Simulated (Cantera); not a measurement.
Cantera with NASA thermochemical tables; ideal gases at 1 bar, condensed phases pure. Values are per mole of reaction as written; species without (g) are pure solids or liquids, kept so even where they would boil at 1 bar.

3 H(g) + CrN + O3(g) = CrO3(g) + NH3(g), with ΔH° = -1017.4 kJ and ΔS° = -161.8 J/K at 300 K.

Q: How far is the shortcut ΔG° ≈ ΔH°(300 K) − T·ΔS°(300 K) from the full temperature-dependent value at 598, 748, 898, 1048, 1198, 1348, 1498 K?

A: 
```json
[
 {"T (K)": "598", "shortcut (kJ)": "-920.7", "full (kJ)": "-914.4", "difference (kJ)": "-6.2", "difference in log10 K": "0.55"},
 {"T (K)": "748", "shortcut (kJ)": "-896.4", "full (kJ)": "-884.0", "difference (kJ)": "-12.4", "difference in log10 K": "0.87"},
 {"T (K)": "898", "shortcut (kJ)": "-872.1", "full (kJ)": "-852.3", "difference (kJ)": "-19.8", "difference in log10 K": "1.15"},
 {"T (K)": "1048", "shortcut (kJ)": "-847.9", "full (kJ)": "-819.7", "difference (kJ)": "-28.2", "difference in log10 K": "1.41"},
 {"T (K)": "1198", "shortcut (kJ)": "-823.6", "full (kJ)": "-786.3", "difference (kJ)": "-37.4", "difference in log10 K": "1.63"},
 {"T (K)": "1348", "shortcut (kJ)": "-799.3", "full (kJ)": "-752.2", "difference (kJ)": "-47.1", "difference in log10 K": "1.83"},
 {"T (K)": "1498", "shortcut (kJ)": "-775.1", "full (kJ)": "-717.7", "difference (kJ)": "-57.4", "difference in log10 K": "2.00"}
]
```
The shortcut ignores the heat-capacity change of the reaction.
